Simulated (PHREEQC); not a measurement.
Predominance of Mn at 25 °C: total Mn 3e-05 mol/kgw, in an inert sodium salt; pH is set by adding NaOH or an inert acid, and the ionic strength runs from 0.010 to 0.15 mol/kgw over the map. No CO2 enters from the air. The second axis is pe, inside the stability field of water, with full redox equilibrium. Only these solids could form: Pyrochroite, Pyrolusite, Manganite, Hausmannite, Bixbyite.  Each point names the form that holds most of the Mn.

The numbers come from PHREEQC with the ion-association model, wateq4f.dat.

**Question.** Which form predominates at each of these points? (1) pH 8, pe 11 (Eh 0.65 V); (2) pH 12, pe 0 (Eh 0.00 V); (3) pH 12, pe 6 (Eh 0.35 V).

**Answer.** (1) Pyrolusite (solid); (2) Hausmannite (solid); (3) Pyrolusite (solid).

Phases and species missing from the database can't appear, and slow reactions may keep a real system off this map.
